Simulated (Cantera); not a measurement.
Feed: 1 mol FeS2, a varied amount of H2, at 46000 Pa.

Equilibrium computed with Cantera from the NASA thermochemical tables; the gas is ideal and each condensed phase is pure. Candidate condensed phases: Fe, FeS, FeS2, S; 8 gas species. Metal and sulfide melt together well below either melting point, which pure phases cannot show. Mutual solubility and eutectic melting of coexisting phases are not modelled. FeS: taken at fixed stoichiometry. The numbers say what is thermodynamically allowed, not how fast it happens.

Stable condensed phases, one row left out:

```
T in K \ n(H2) in mol
          14  19  26  36  50  69  96 130 180 250 350 480 660
   1500    A   A   A   A   A   B   B   B   C   C   C   C   C
   1475    A   A   A   A   A   A   B   B   C   C   C   C   C
   1450    A   A   A   A   A   A   B   B   C   C   C   C   C
   1400    A   A   A   A   A   A   B   B   B   C   C   C   C
   1375    A   A   A   A   A   A   A   B   B   C   C   C   C
   1350    A   A   A   A   A   A   A   B   B   C   C   C   C
   1325    A   A   A   A   A   A   A   B   B   B   C   C   C
   1300    A   A   A   A   A   A   A   A   B   B   C   C   C
   1275    A   A   A   A   A   A   A   A   B   B   C   C   C
   1250    A   A   A   A   A   A   A   A   A   B   B   C   C
   1225    A   A   A   A   A   A   A   A   A   B   B   C   C
   1200    A   A   A   A   A   A   A   A   A   B   B   C   C
   1175    A   A   A   A   A   A   A   A   A   A   B   B   C
```

A: FeS; B: Fe + FeS; C: Fe.

Q: Give the row for 1425 K.

A: 14: FeS; 19: FeS; 26: FeS; 36: FeS; 50: FeS; 69: FeS; 96: Fe + FeS; 130: Fe + FeS; 180: Fe; 250: Fe; 350: Fe; 480: Fe; 660: Fe.
